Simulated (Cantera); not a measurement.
A closed system holds: 1 mol SiC, a varied amount of H2O, 9.8 mol H2, held at 75.0 Torr.

Cantera equilibrium calculation (NASA polynomials, part measured and part estimated; ideal gas, pure solids and liquids). Candidate condensed phases: C, C6H6, C7H8, C8H18, H2O, Si, SiC, SiO2; 123 gas species. Mutual solubility and eutectic melting of coexisting phases are not modelled. The tables hold silica as quartz up to 1696 K and as liquid above; real silica turns to tridymite and cristobalite and melts near 1996 K. Equilibrium is a limit: real reactors are often held back by kinetics, nucleation or transport.

Stable condensed phases, one row left out:

```
T in K \ n(H2O) in mol
         0.0054  0.007 0.0091  0.012  0.015   0.02  0.026  0.034  0.044  0.057  0.074  0.096
   1300       A      A      A      A      A      A      A      A      A      A      A      A
   1275       A      A      A      A      A      A      A      A      A      A      A      A
   1250       A      A      A      A      A      A      A      A      A      A      A      B
   1200       A      A      A      A      A      A      A      A      A      B      B      B
   1175       A      A      A      A      A      A      A      A      A      B      B      B
   1150       A      A      A      A      A      A      A      A      A      B      B      B
   1125       A      A      A      A      A      A      A      A      A      A      B      B
   1100       A      A      A      A      A      A      A      A      A      A      B      B
   1075       A      A      A      A      A      A      A      A      A      A      A      B
   1050       A      A      A      A      A      A      A      A      A      A      A      A
   1025       A      A      A      A      A      A      A      A      A      A      A      A
```

A: SiC + SiO2; B: C + SiC + SiO2.

Problem. Give the row for 1225 K.

Solution. 0.0054: SiC + SiO2; 0.007: SiC + SiO2; 0.0091: SiC + SiO2; 0.012: SiC + SiO2; 0.015: SiC + SiO2; 0.02: SiC + SiO2; 0.026: SiC + SiO2; 0.034: SiC + SiO2; 0.044: SiC + SiO2; 0.057: C + SiC + SiO2; 0.074: C + SiC + SiO2; 0.096: C + SiC + SiO2.
